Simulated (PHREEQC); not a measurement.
**Brine (model solution)**

Dissolve 0.091 mol/kgw KCl, 0.28 mol/kgw SrCl2 and 0.0018 mol/kgw NaCl at 20 °C. Closed to the air; pH follows from the charge balance.

Computed with PHREEQC (Pitzer model, pitzer.dat).

Give the saturation index SI = log(IAP/K) of Halite (NaCl), Sylvite (KCl), before anything precipitates. Which could form?

Halite -4.86; Sylvite -2.47. All of them are undersaturated.

A positive SI says that a solid can form, not how fast.
